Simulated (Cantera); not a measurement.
A closed system holds: 1 mol SiH2Cl2, a varied amount of CH4, 61 mol H2, held at 0.110 bar.

These are equilibrium values from Cantera (NASA tables, ideal gas, pure condensed phases), not measurements of a reactor. Candidate condensed phases: C, C6H6, C7H8, C8H18, Si, SiC; 109 gas species. Mutual solubility and eutectic melting of coexisting phases are not modelled. The tables' values for SiCl3 are old estimates. Kinetics and transport are ignored.

Stable condensed phases, one row left out:

```
T in K \ n(CH4) in mol
         0.063  0.23  0.39  0.55  0.71  0.88     1   1.2
   2600      A     A     A     A     A     A     A     A
   2450      A     A     A     A     B     B     B     B
   2150      C     C     C     C     B     B     B     B
   2000      C     C     C     C     C     B     B     D
   1850      C     C     C     C     C     B     B     D
   1700      C     C     C     C     C     B     B     D
   1550      C     C     C     C     C     B     B     D
   1400      C     C     C     C     C     B     B     D
   1250      C     C     C     C     C     B     B     D
   1100      C     C     C     C     C     B     B     B
```

A: gas only; B: SiC; C: Si + SiC; D: C + SiC.

**Question.** Give the row for 2300 K.

**Answer.** 0.063: Si + SiC; 0.23: SiC; 0.39: SiC; 0.55: SiC; 0.71: SiC; 0.88: SiC; 1: SiC; 1.2: SiC.
